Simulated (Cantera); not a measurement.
# Silicon carbide growth: Si(CH₃)₄ + HCl + H₂ + C₂H₂

A closed system holds: 1 mol Si(CH₃)₄, 0.47 mol HCl, a varied amount of H₂, 0.95 mol C₂H₂, held at 1.00 Torr.

Equilibrium computed with Cantera from the NASA thermochemical tables; the gas is ideal and each condensed phase is pure. Candidate condensed phases: C, C₆H₆, C₇H₈, C₈H₁₈, Si, SiC; 109 gas species. The tables' values for SiCl₃ are old estimates. Equilibrium is a limit: real reactors are often held back by kinetics, nucleation or transport.

Question: Map the stable condensed phases over T = 1498, 1573, 1648, 1723, 1798, 1873, 1948, 2023, 2098, 2173, 2248, 2323, 2398 K and n(H₂) in mol = 2.7, 5, 9.3, 17, 32, 59, 110, 200, 370, 690, 1300.

Answer: 
```
T in K \ n(H₂) in mol
          2.7    5  9.3   17   32   59  110  200  370  690 1300
   2398     A    A    A    A    A    A    A    A    A    B    B
   2323     A    A    A    A    A    A    A    A    A    B    B
   2248     C    A    A    A    A    A    A    A    A    A    B
   2173     C    C    C    C    A    A    A    A    A    A    A
   2098     C    C    C    C    C    C    A    A    A    A    A
   2023     C    C    C    C    C    C    C    C    A    A    A
   1948     C    C    C    C    C    C    C    C    C    C    A
   1873     C    C    C    C    C    C    C    C    C    C    C
   1798     C    C    C    C    C    C    C    C    C    C    C
   1723     C    C    C    C    C    C    C    C    C    C    C
   1648     C    C    C    C    C    C    C    C    C    C    C
   1573     C    C    C    C    C    C    C    C    C    C    C
   1498     C    C    C    C    C    C    C    C    C    C    C
```
A: C; B: gas only; C: C + SiC.
